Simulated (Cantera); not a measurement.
Cantera with NASA thermochemical tables; ideal gases at 1 bar, condensed phases pure. Values are per mole of reaction as written; species without (g) are pure solids or liquids, kept so even where they would boil at 1 bar.

SrCl2 ⇌ 2 Cl(g) + Sr

| T (K) | ΔH° (kJ) | ΔS° (J/K) | ΔG° (kJ) | log10 K | condensed phases |
|---|---|---|---|---|---|
| 300 | 1071.5 | 270.5 | 990.3 | -172.42 | SrCl2(s), Sr(s) |
| 425 | … | … | … | … | SrCl2(s), Sr(s) |
| 575 | 1069.7 | 266.4 | 916.5 | -83.26 | SrCl2(s), Sr(s) |
| 725 | 1068.2 | 264.1 | 876.7 | -63.16 | SrCl2(s), Sr(s) |
| 875 | 1066.7 | 262.2 | 837.2 | -49.98 | SrCl2(s), Sr(s) |
| 1025 | … | … | … | … | SrCl2(s), Sr(s) |
| 1175 | 1042.2 | 239.9 | 760.4 | -33.80 | SrCl2(l), Sr(l) |

Problem. Fill in the missing entries.

Solution. 
- 425, ΔH° (kJ): 1070.7
- 425, ΔS° (J/K): 268.5
- 425, ΔG° (kJ): 956.6
- 425, log10 K: -117.57
- 1025, ΔH° (kJ): 1056.3
- 1025, ΔS° (J/K): 251.7
- 1025, ΔG° (kJ): 798.4
- 1025, log10 K: -40.68
